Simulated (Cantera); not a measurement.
Input: 1 mol SiC, 0.028 mol O2, a varied amount of N2, held at 0.150 bar.

These are equilibrium values from Cantera (NASA tables, ideal gas, pure condensed phases), not measurements of a reactor. Candidate condensed phases: C, Si, SiC, SiO2, Si2N2O, Si3N4; 34 gas species. N2 is the only nitrogen source here; it is nearly inert below about 1500 K, so the nitride shown seldom forms there in practice. Mutual solubility and eutectic melting of coexisting phases are not modelled. Equilibrium is a limit: real reactors are often held back by kinetics, nucleation or transport.

Stable condensed phases, one row left out:

```
T in K \ n(N2) in mol
         2.2   3 4.1 5.6 7.7  10  14
   1798    A   A   A   A   A   B   C
   1748    A   A   A   A   A   A   B
   1698    A   A   A   A   A   A   A
   1648    D   A   A   A   A   A   A
   1548    E   E   E   E   E   E   E
   1498    E   E   E   E   E   E   E
   1448    E   E   E   E   E   E   E
   1398    E   E   E   E   E   E   E
```

A: SiC + Si2N2O; B: SiC + Si2N2O + Si3N4; C: SiC + Si3N4; D: C + SiC + Si2N2O; E: C + Si2N2O + Si3N4.

### Question
Give the row for 1598 K.

### Answer
2.2: C + SiC + Si2N2O; 3: C + SiC + Si2N2O; 4.1: C + SiC + Si2N2O; 5.6: C + SiC + Si2N2O; 7.7: C + SiC + Si2N2O; 10: C + SiC + Si2N2O; 14: SiC + Si2N2O.
